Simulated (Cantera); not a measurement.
Gas-phase reforming

A perfectly stirred reactor is fed with 71.9 % CH4, 25.9 % CO2, 2.16 % N2, at 0.133 bar; it is held at 2050 K, and followed from long to short residence time.

Computed with Cantera and GRI-Mech 3.0 (53 species, 325 reactions). GRI-Mech 3.0 stops at C3 and has no aromatics, soot or wall deposition, so with more carbon than oxygen in the feed, carbon stays in small species such as C2H2 where larger ones or solid carbon would form.

```tsv
τ (s)	x CH4	x CO2	x H2O	x CH2CO	x O	x H2
5.1	0.00157	8.93e-5	0.000717	8.30e-7	1.46e-9	0.605
2.3	0.00237	0.000199	0.00159	1.61e-6	3.12e-9	0.603
1.1	0.00351	0.000418	0.00331	3.08e-6	6.12e-9	0.601
0.49	0.00547	0.000934	0.00727	6.37e-6	1.22e-8	0.596
0.22	0.00855	0.00201	0.0151	1.30e-5	2.24e-8	0.586
0.10	0.0133	0.00410	0.0287	2.53e-5	3.63e-8	0.570
0.047	0.0204	0.00771	0.0474	4.45e-5	5.03e-8	0.547
0.022	0.0313	0.0142	0.0685	6.98e-5	6.04e-8	0.519
0.0099	0.0500	0.0273	0.0851	9.39e-5	6.25e-8	0.488
0.0045	0.0808	0.0514	0.0859	0.000100	5.54e-8	0.461
```
x: mole fraction; the columns are a selection and need not sum to one.
